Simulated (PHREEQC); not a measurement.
PHREEQC input (ion-association model, phreeqc.dat):

```
SOLUTION 1
  temp 40
  units mmol/kgw
  pH 7 charge
  F 34
  S(6) 6
  Cu(2) 6
END
```

Output (species under 1e-12 mol/kgw left out):

```
Initial solution 1.

-----------------------------Solution composition------------------------------

	Elements           Molality       Moles

	Cu(2)             6.000e-03   6.000e-03
	F                 3.400e-02   3.400e-02
	S(6)              6.000e-03   6.000e-03

----------------------------Description of solution----------------------------

                                       pH  =   2.437      Charge balance
                                       pe  =   4.000
    Specific Conductance (µS/cm,  40°C)  = 3368
                        Density (g/cm³)  =   0.99346
                               Volume (L)  =   1.00823
                        Activity of water  =   0.999
                 Ionic strength (mol/kgw)  =   2.166e-02
                       Mass of water (kg)  =   1.000e+00
                 Total alkalinity (eq/kg)  =  -3.400e-02
                       Temperature (°C)  =  40.00
                  Electrical balance (eq)  =   1.648e-17
 Percent error, 100*(Cat-|An|)/(Cat+|An|)  =   0.00
                               Iterations  =   8
                                  Total H  = 1.110464e+02
                                  Total O  = 5.553022e+01

----------------------------Distribution of species----------------------------

                                               Log       Log       Log    mole V
   Species          Molality    Activity  Molality  Activity     Gamma  cm³/mol

   H+              4.139e-03   3.659e-03    -2.383    -2.437    -0.054      0.00
   OH-             9.307e-12   7.997e-12   -11.031   -11.097    -0.066     -3.64
   H2O             5.551e+01   9.992e-01     1.744    -0.000     0.000     18.16
Cu(2)         6.000e-03
   Cu+2            4.553e-03   2.628e-03    -2.342    -2.580    -0.239    -26.49
   CuSO4           1.200e-03   1.206e-03    -2.921    -2.919     0.002     14.62
   CuF+            2.464e-04   2.127e-04    -3.608    -3.672    -0.064     (0)
   CuOH+           8.327e-09   7.177e-09    -8.080    -8.144    -0.065     (0)
   Cu2(OH)2+2      1.675e-10   9.304e-11    -9.776   -10.031    -0.255     (0)
   Cu(OH)2         4.075e-12   4.095e-12   -11.390   -11.388     0.002     (0)
F             3.400e-02
   HF              2.814e-02   2.828e-02    -1.551    -1.549     0.002     13.06
   F-              4.542e-03   3.903e-03    -2.343    -2.409    -0.066     -1.21
   HF2-            5.366e-04   4.633e-04    -3.270    -3.334    -0.064     22.64
   CuF+            2.464e-04   2.127e-04    -3.608    -3.672    -0.064     (0)
S(6)          6.000e-03
   SO4-2           3.614e-03   2.037e-03    -2.442    -2.691    -0.249     16.28
   CuSO4           1.200e-03   1.206e-03    -2.921    -2.919     0.002     14.62
   HSO4-           1.186e-03   1.024e-03    -2.926    -2.990    -0.064     41.13

------------------------------Saturation indices-------------------------------

  Phase               SI** log IAP   log K(313 K,   1 atm)

  H2(g)           -12.96    -16.09   -3.13  H2
  H2O(g)           -1.14     -0.00    1.14  H2O
  O2(g)           -52.62    -55.60   -2.98  O2

**For a gas, SI = log10(fugacity). Fugacity = pressure * phi / 1 atm.
  For ideal gases, phi = 1.
```

This is a speciation only: nothing precipitates in the calculation. Complexes and solids missing from the database can't appear. Away from 25 °C the constants follow the database's enthalpies or fits; those with neither stay at their 25 °C values. Rows of some solids may be left out of the saturation table. The pe isn't typed and stays at its default of 4, so the indices of metals, sulfur and redox gases mean little. The printed conductance leaves out ions that have no diffusion coefficient in the database. Solids whose constants lack an enthalpy keep their 25 °C log K in the table.
